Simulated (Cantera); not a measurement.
# Dilute partial oxidation

An isothermal, constant-pressure homogeneous reactor starts with C2H4 : O2 : N2 = 0.0042 : 0.014 : 1 (molar parts), at 1523 K and 1.00 atm.

Cantera simulation using GRI-Mech 3.0 (53 species, 325 reactions); the numbers are that mechanism's predictions, not measurements. GRI-Mech 3.0 was tuned for natural gas; its chemistry of ethylene as a main component is partial and can be far from experiment.

```json
[
 {"t (s)": "0.000400", "x C2H4": "7.32e-12", "x O2": "0.00474", "x H": "0.00205", "x CH4": "1.53e-8", "x H2O2": "7.37e-8"},
 {"t (s)": "0.00119", "x C2H4": "<1e-12", "x O2": "0.00321", "x H": "0.00179", "x CH4": "<1e-12", "x H2O2": "6.44e-8"},
 {"t (s)": "0.00356", "x C2H4": "<1e-12", "x O2": "0.00227", "x H": "0.000581", "x CH4": "<1e-12", "x H2O2": "4.01e-8"},
 {"t (s)": "0.0106", "x C2H4": "<1e-12", "x O2": "0.00171", "x H": "0.000116", "x CH4": "<1e-12", "x H2O2": "1.71e-8"},
 {"t (s)": "0.0317", "x C2H4": "<1e-12", "x O2": "0.00146", "x H": "1.70e-5", "x CH4": "<1e-12", "x H2O2": "5.59e-9"},
 {"t (s)": "0.0948", "x C2H4": "<1e-12", "x O2": "0.00138", "x H": "1.91e-6", "x CH4": "<1e-12", "x H2O2": "1.48e-9"},
 {"t (s)": "0.283", "x C2H4": "<1e-12", "x O2": "0.00137", "x H": "2.07e-7", "x CH4": "<1e-12", "x H2O2": "3.61e-10"},
 {"t (s)": "0.844", "x C2H4": "<1e-12", "x O2": "0.00137", "x H": "3.45e-8", "x CH4": "<1e-12", "x H2O2": "1.13e-10"},
 {"t (s)": "2.52", "x C2H4": "<1e-12", "x O2": "0.00137", "x H": "1.79e-8", "x CH4": "<1e-12", "x H2O2": "7.38e-11"},
 {"t (s)": "7.52", "x C2H4": "<1e-12", "x O2": "0.00137", "x H": "1.75e-8", "x CH4": "<1e-12", "x H2O2": "7.27e-11"},
 {"t (s)": "22.4", "x C2H4": "<1e-12", "x O2": "0.00137", "x H": "1.75e-8", "x CH4": "<1e-12", "x H2O2": "7.27e-11"},
 {"t (s)": "67.0", "x C2H4": "<1e-12", "x O2": "0.00137", "x H": "1.75e-8", "x CH4": "<1e-12", "x H2O2": "7.27e-11"},
 {"t (s)": "200", "x C2H4": "<1e-12", "x O2": "0.00137", "x H": "1.75e-8", "x CH4": "<1e-12", "x H2O2": "7.27e-11"}
]
```
x: mole fraction; the columns are a selection and need not sum to one.

Equilibrium at this temperature and pressure: C2H4 <1e-12, O2 0.00131, H 1.76e-8, CH4 <1e-12, H2O2 7.13e-11 (gas phase only).
